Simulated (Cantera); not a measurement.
An isothermal, constant-pressure homogeneous reactor starts with 3.40 % C2H4, 0.834 % O2, 95.8 % N2, at 1400 K and 101000 Pa.

Detailed kinetics in Cantera: GRI-Mech 3.0 (53 species, 325 reactions). GRI-Mech 3.0 was tuned for natural gas; its chemistry of ethylene as a main component is partial and can be far from experiment. GRI-Mech 3.0 stops at C3 and has no aromatics, soot or wall deposition, so with more carbon than oxygen in the feed, carbon stays in small species such as C2H2 where larger ones or solid carbon would form.

Predict: x(C2H4) at 30.0 s; x(H2) at 30.0 s; x(CH2O) at 30.0 s; x(OH) at 30.0 s; x(H) at 30.0 s.


```
Quantity                                               Value
-----------------  -----------------------------------------
x(C2H4) at 30.0 s  0.000638 (gas-phase equilibrium 0.000205)
x(H2) at 30.0 s        0.0317 (gas-phase equilibrium 0.0380)
x(CH2O) at 30.0 s   1.32e-9 (gas-phase equilibrium 2.80e-10)
x(OH) at 30.0 s       1.34e-9 (gas-phase equilibrium <1e-12)
x(H) at 30.0 s       8.64e-7 (gas-phase equilibrium 9.49e-7)
```
